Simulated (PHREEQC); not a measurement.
PHREEQC input (ion-association model, phreeqc.dat):

```
SOLUTION 1
  temp 75
  units mol/kgw
  pH 7 charge
  S(6) 0.14
  Cu(2) 0.14
  N(5) 0.00024
  Cl 1.02e-05
  Fe(3) 3.4e-06
END
```

Output (species under 1e-12 mol/kgw left out):

```
Initial solution 1.

-----------------------------Solution composition------------------------------

	Elements           Molality       Moles

	Cl                1.020e-05   1.020e-05
	Cu(2)             1.400e-01   1.400e-01
	Fe(3)             3.400e-06   3.400e-06
	N(5)              2.400e-04   2.400e-04
	S(6)              1.400e-01   1.400e-01

----------------------------Description of solution----------------------------

                                       pH  =   3.975      Charge balance
                                       pe  =   4.000
    Specific Conductance (µS/cm,  75°C)  = 24076
                        Density (g/cm³)  =   0.99598
                               Volume (L)  =   1.02650
                        Activity of water  =   0.996
                 Ionic strength (mol/kgw)  =   2.700e-01
                       Mass of water (kg)  =   1.000e+00
                 Total alkalinity (eq/kg)  =  -2.468e-04
                       Temperature (°C)  =  75.00
                  Electrical balance (eq)  =   1.249e-15
 Percent error, 100*(Cat-|An|)/(Cat+|An|)  =   0.00
                               Iterations  =  10
                                  Total H  = 1.110141e+02
                                  Total O  = 5.606763e+01

----------------------------Distribution of species----------------------------

                                               Log       Log       Log    mole V
   Species          Molality    Activity  Molality  Activity     Gamma  cm³/mol

   H+              1.376e-04   1.059e-04    -3.861    -3.975    -0.114      0.00
   OH-             2.936e-09   1.932e-09    -8.532    -8.714    -0.182     -3.39
   H2O             5.551e+01   9.965e-01     1.744    -0.002     0.000     18.48
Cl            1.020e-05
   Cl-             7.324e-06   4.899e-06    -5.135    -5.310    -0.175     18.27
   CuCl+           2.876e-06   1.933e-06    -5.541    -5.714    -0.172     -5.85
   CuCl2           7.593e-12   8.080e-12   -11.120   -11.093     0.027     64.77
Cu(2)         1.400e-01
   CuSO4           7.208e-02   7.670e-02    -1.142    -1.115     0.027     16.71
   Cu+2            6.723e-02   1.801e-02    -1.172    -1.744    -0.572    -26.59
   Cu2(OH)2+2      3.430e-04   8.832e-05    -3.465    -4.054    -0.589     (0)
   CuCl+           2.876e-06   1.933e-06    -5.541    -5.714    -0.172     -5.85
   CuOH+           2.522e-06   1.696e-06    -5.598    -5.771    -0.172     (0)
   Cu(OH)2         3.134e-08   3.335e-08    -7.504    -7.477     0.027     (0)
   CuCl2           7.593e-12   8.080e-12   -11.120   -11.093     0.027     64.77
Fe(3)         3.400e-06
   Fe(OH)2+        2.728e-06   1.928e-06    -5.564    -5.715    -0.151     (0)
   FeOH+2          5.146e-07   1.219e-07    -6.289    -6.914    -0.625     (0)
   FeSO4+          1.015e-07   7.079e-08    -6.994    -7.150    -0.156     (0)
   Fe(SO4)2-       3.987e-08   2.840e-08    -7.399    -7.547    -0.147     (0)
   Fe(OH)3         1.420e-08   1.511e-08    -7.848    -7.821     0.027     (0)
   Fe+3            1.706e-09   1.613e-10    -8.768    -9.792    -1.024     (0)
   FeHSO4+2        1.074e-10   2.765e-11    -9.969   -10.558    -0.589     (0)
   Fe2(OH)2+4      1.551e-11   6.820e-14   -10.809   -13.166    -2.357     (0)
   Fe(OH)4-        1.026e-12   7.253e-13   -11.989   -12.139    -0.151     (0)
N(5)          2.400e-04
   NO3-            2.400e-04   1.542e-04    -3.620    -3.812    -0.192     32.61
S(6)          1.400e-01
   CuSO4           7.208e-02   7.670e-02    -1.142    -1.115     0.027     16.71
   SO4-2           6.713e-02   1.551e-02    -1.173    -1.809    -0.636     18.31
   HSO4-           7.970e-04   5.677e-04    -3.099    -3.246    -0.147     42.03
   FeSO4+          1.015e-07   7.079e-08    -6.994    -7.150    -0.156     (0)
   Fe(SO4)2-       3.987e-08   2.840e-08    -7.399    -7.547    -0.147     (0)
   FeHSO4+2        1.074e-10   2.765e-11    -9.969   -10.558    -0.589     (0)

------------------------------Saturation indices-------------------------------

  Phase               SI** log IAP   log K(348 K,   1 atm)

  Fe(OH)3(a)       -2.76      2.13    4.89  Fe(OH)3
  Goethite          4.65      2.13   -2.52  FeOOH
  H2(g)           -16.15    -19.29   -3.13  H2
  H2O(g)           -0.42     -0.00    0.42  H2O
  Hematite         11.52      4.26   -7.26  Fe2O3
  O2(g)           -36.89    -39.99   -3.10  O2

**For a gas, SI = log10(fugacity). Fugacity = pressure * phi / 1 atm.
  For ideal gases, phi = 1.
```

No solid was allowed to form. Examples of supersaturated solids here: Hematite (slow to form), Goethite (slow to form). Others may be too. Away from 25 °C the constants follow the database's enthalpies or fits; those with neither stay at their 25 °C values. Rows of some solids may be left out of the saturation table. The pe isn't typed and stays at its default of 4, so the indices of metals, sulfur and redox gases mean little. Solids whose constants lack an enthalpy keep their 25 °C log K in the table.
